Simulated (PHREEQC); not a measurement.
Part of a PHREEQC output (ion-association model, wateq4f.dat) (species under 1e-09 mol/kgw left out):

```
Initial solution 1.

-----------------------------Solution composition------------------------------

	Elements           Molality       Moles

	F                 2.208e-02   2.208e-02
	Na                8.200e-05   8.200e-05

----------------------------Description of solution----------------------------

                                       pH  =   2.568      Charge balance
                                       pe  =   4.000
                        Activity of water  =   1.000
                 Ionic strength (mol/kgw)  =   2.947e-03
                       Mass of water (kg)  =   1.000e+00
                 Total alkalinity (eq/kg)  =  -2.200e-02
                       Temperature (°C)  =  55.00
                  Electrical balance (eq)  =  -1.291e-15
 Percent error, 100*(Cat-|An|)/(Cat+|An|)  =  -0.00
                               Iterations  =   8
                                  Total H  = 1.110344e+02
                                  Total O  = 5.550622e+01

----------------------------Distribution of species----------------------------

                                               Log       Log       Log    mole V
   Species          Molality    Activity  Molality  Activity     Gamma  cm³/mol

   H+              2.865e-03   2.704e-03    -2.543    -2.568    -0.025      0.00
   H2O             5.551e+01   9.996e-01     1.744    -0.000     0.000     18.28
F             2.208e-02
   HF              1.835e-02   1.837e-02    -1.736    -1.736     0.000     (0)
   F-              2.728e-03   2.560e-03    -2.564    -2.592    -0.028     (0)
   H2F2            2.806e-04   2.808e-04    -3.552    -3.552     0.000     (0)
   HF2-            2.193e-04   2.058e-04    -3.659    -3.687    -0.028     (0)
   NaF             1.133e-07   1.133e-07    -6.946    -6.946     0.000     (0)
Na            8.200e-05
   Na+             8.189e-05   7.693e-05    -4.087    -4.114    -0.027     (0)
   NaF             1.133e-07   1.133e-07    -6.946    -6.946     0.000     (0)

------------------------------Saturation indices-------------------------------

  Phase               SI** log IAP   log K(328 K,   1 atm)

  H2(g)           -13.14    -16.40   -3.27  H2
  H2O(g)           -0.81     -0.00    0.80  H2O
  O2(g)           -47.73    -50.78   -3.05  O2

**For a gas, SI = log10(fugacity). Fugacity = pressure * phi / 1 atm.
  For ideal gases, phi = 1.
```

Question: What share of the F does its main species hold, and what mean charge does dissolved F carry?

Answer: HF holds 83 % of the F; over all its species the charge per F is -0.13.

No solid was allowed to form. Constants without temperature data keep their 25 °C values here. Rows of some solids may be left out of the saturation table. The pe isn't typed and stays at its default of 4, so the indices of metals, sulfur and redox gases mean little. Solids whose constants lack an enthalpy keep their 25 °C log K in the table.
